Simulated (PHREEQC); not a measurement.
Model water analysis in mmol/kgw, 25 °C, pH 6.48, pe 11.6: Na 1.41; K 0.44; Ca 0.247; Mg 0.00832; Cl 0.0746; S(6) 0.646; Alkalinity (meq/kgw) 1.01; Ba 0.00379; B 0.00282; Cd 0.0133.

Na is adjusted to close the charge balance.
Valence states are taken as typed.

The numbers come from PHREEQC with the ion-association model, wateq4f.dat.

| Quantity | Value |
|---|---|
| ionic strength | 0.00320 mol/kgw |

| species | molality | activity | log γ |
|---|---|---|---|
| Na+ | 0.00139 | 0.00130 | -0.027 |
| HCO3- | 0.00101 | 0.000948 | -0.026 |
| CO2 | 0.000705 | 0.000705 | 0.000 |
| SO4-2 | 0.000621 | 0.000487 | -0.106 |
| K+ | 0.000438 | 0.000412 | -0.027 |
| Ca+2 | 0.000227 | 0.000179 | -0.105 |
| Cl- | 7.45e-5 | 7.00e-5 | -0.027 |
| CaSO4 | 1.73e-5 | 1.73e-5 | 0.000 |
| Cd+2 | 1.17e-5 | 9.10e-6 | -0.107 |
| Mg+2 | 7.57e-6 | 5.96e-6 | -0.104 |
| NaSO4- | 3.38e-6 | 3.19e-6 | -0.026 |

This is a speciation only: nothing precipitates in the calculation. Examples of supersaturated solids here: Barite, Otavite. Others may be too. Species that the database lacks are ignored.
